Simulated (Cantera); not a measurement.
Equilibrium for silicon oxide and oxynitride deposition: SiH₄ + NO + N₂

Input: 1 mol SiH₄, a varied amount of NO, 53 mol N₂, equilibrated at 47.0 Pa.

Method: chemical equilibrium by Gibbs-energy minimisation in Cantera with the NASA 1993 tables (ideal gas, pure condensed phases). Candidate condensed phases: H₂O, Si, SiO₂, Si₂N₂O, Si₃N₄; 35 gas species. Mutual solubility and eutectic melting of coexisting phases are not modelled. The tables hold silica as quartz up to 1696 K and as liquid above; real silica turns to tridymite and cristobalite and melts near 1996 K. Kinetics and transport are ignored.

Stable condensed phases:

```
T in K \ n(NO) in mol
         0.57  1.3    2  2.7  3.4  4.1  4.8  5.5  6.2
   1800     A    B    C    C    C    C    C    C    C
   1725     A    C    C    C    C    C    C    C    C
   1650     A    C    C    C    C    C    C    C    C
   1575     D    C    C    C    C    C    C    C    C
   1500     E    C    C    C    C    C    C    C    C
   1425     E    F    C    C    C    C    C    C    C
   1350     F    F    C    C    C    C    C    C    C
   1275     F    F    C    C    C    C    C    C    C
   1200     F    F    C    C    C    C    C    C    C
   1125     F    F    C    C    C    C    C    C    C
   1050     F    F    C    C    C    C    C    C    C
    975     F    F    C    C    C    C    C    C    C
    900     F    F    C    C    C    C    C    C    C
```

A: Si; B: gas only; C: SiO₂; D: Si₂N₂O + Si₃N₄; E: Si₂N₂O; F: SiO₂ + Si₂N₂O.
